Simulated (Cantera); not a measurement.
A freely propagating, adiabatic, planar premixed flame of C₂H₆ : O₂ : N₂ = 1 : 4.73 : 17.8 (molar parts), equivalence ratio 0.74, unburnt at 350 K and 100.0 Torr; mixture-averaged transport, grid criteria slope 0.08 and curve 0.16, no radiation.

Model: GRI-Mech 3.0 (53 species, 325 reactions), integrated in Cantera. Burning velocities carry a grid error of a few per cent, more on coarse grids.

Q: How do the results move with these cheaper or finer settings: unity-Lewis-number transport; multicomponent transport; multicomponent+Soret transport; grid criteria slope 0.5, curve 1; grid criteria slope 0.25, curve 0.5; grid criteria slope 0.03, curve 0.06?

A: 
```
setting                               laminar burning velocity  thermal thickness  peak x(H₂)  peak x(H₂O₂)  grid points
------------------------------------  ------------------------  -----------------  ----------  ------------  -----------
as above                                             55.4 cm/s            2.46 mm      0.0128       3.12e-5          148
unity-Lewis-number transport                         39.2 cm/s            3.05 mm      0.0117       6.06e-5          141
multicomponent transport                             55.6 cm/s            2.50 mm      0.0129       3.16e-5          148
multicomponent+Soret transport                       55.2 cm/s            2.49 mm      0.0123       3.63e-5          149
grid criteria slope 0.5, curve 1                     61.5 cm/s            2.71 mm      0.0133       4.87e-5           46
grid criteria slope 0.25, curve 0.5                  57.9 cm/s            2.53 mm      0.0131       3.58e-5           69
grid criteria slope 0.03, curve 0.06                 54.4 cm/s            2.44 mm      0.0127       3.06e-5          345
```
The base run took around 50 core-seconds (rough).
Unity Lewis numbers drop preferential diffusion, which matters most where H2 and H carry the flame; Soret adds thermal diffusion.
